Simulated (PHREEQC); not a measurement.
Consider water at 58 °C with 0.0026 mol H2SeO3, 0.00018 mol H3PO4 and 0.0036 mol NaCl per kg of water. Closed to the air; pH follows from the charge balance.

The numbers come from PHREEQC with the ion-association model, wateq4f.dat.

Each row changes one thing in this solution. No solid was allowed to form.

| case | pH | ionic strength (mol/kgw) | HSeO3- (mol/kgw) | H2SeO3 (mol/kgw) | H2PO4- (mol/kgw) | HPO4-2 (mol/kgw) | SI of Halite (NaCl) |
|---|---|---|---|---|---|---|---|
| as made | 2.83 | 0.00521 | 0.00147 | 0.00113 | 0.000140 | 8.75e-9 | -6.61 |
| temperature from 58 to 5 °C | 2.82 | 0.00521 | 0.00146 | 0.00114 | 0.000155 | (withheld) | -6.49 |
| diluted 2-fold with water | 3.04 | 0.00276 | 0.000880 | 0.000420 | 7.64e-5 | 7.43e-9 | -7.19 |
| diluted 5-fold with water | 3.36 | 0.00117 | 0.000421 | (withheld) | 3.31e-5 | 6.28e-9 | -7.97 |
| H2SeO3 from 0.0026 to 0.00052 mol/kgw | 3.27 | 0.00417 | 0.000407 | 0.000113 | 0.000163 | 2.79e-8 | -6.60 |
| 0.0042 mol/kgw TMAH added | 8.31 | 0.00920 | 0.00137 | (withheld) | 8.27e-6 | 0.000171 | -6.63 |
| H3PO4 replaced by Na3PO4 at the same molality | 2.94 | 0.00538 | 0.00163 | 0.000968 | 0.000147 | 1.20e-8 | -6.55 |
| H2SeO3 from 0.0026 to 0.00026 mol/kgw | 3.44 | 0.00399 | 0.000219 | 4.13e-5 | 0.000168 | 4.22e-8 | -6.60 |

**Question.** Some entries are withheld; supply them.

**Answer.** 
- temperature from 58 to 5 °C, HPO4-2 (mol/kgw): 7.08e-9
- diluted 5-fold with water, H2SeO3 (mol/kgw): 9.91e-5
- 0.0042 mol/kgw TMAH added, H2SeO3 (mol/kgw): 3.36e-9

Species that the database lacks are ignored. (CH3)4N+ isn't in the database: it is added as a free cation with an ion size of 4 Å. H3PO4, which wateq4f.dat lacks, is added to it with the constant of phreeqc.dat. Constants without temperature data keep their 25 °C values here.
